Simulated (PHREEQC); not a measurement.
A made-up water analysis in mmol/kgw, 25 °C, pH 2.48, pe 11.2:

| constituent | mmol/kgw |
|---|---|
| Na | 0.746 |
| K | 4.29 |
| Ca | 3.17 |
| Mg | 7.95 |
| Cl | 3.67 |
| S(6) | 15.7 |
| Sr | 0.166 |

Valence states are taken as typed.

Equilibrium calculation in PHREEQC: ion-association model, phreeqc.dat.

No solid was allowed to form.

What ionic strength, charge-balance error, specific conductance does the model give?

ionic strength 0.0417 mol/kgw; charge-balance error -3.6 %; specific conductance 3670 µS/cm.

In which forms is K present?

K+ 97 %, KSO4- 3.2 % of the K.

Examples of supersaturated solids here: Celestite. Others may be too. Species that the database lacks are ignored.
